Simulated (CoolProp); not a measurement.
20 sccm (0 °C, 1 atm) of nitrogen bubbles through liquid acetone at 291.3 K and leaves saturated at a total pressure of 0.15 MPa (ideal gas phase). Each further row changes one setting.

Model: reference Helmholtz-energy equation of state, Lemmon 2006, in CoolProp. It is a short technical equation, of lower accuracy than the large ones.

| case | vapour pressure (kPa) | mole fraction of vapour | delivery (mg/min) | delivery (sccm) | change of delivery for a bath 1 K warmer (%) |
|---|---|---|---|---|---|
| as stated | 22.7 | 0.151 | 9.23 | 3.56 | 5.5 |
| bath temperature 296.3 K | 28.4 | 0.189 | 12.1 | 4.66 | 5.5 |
| total pressure 0.3 MPa | 22.7 | 0.0756 | 4.24 | 1.64 | 5.0 |
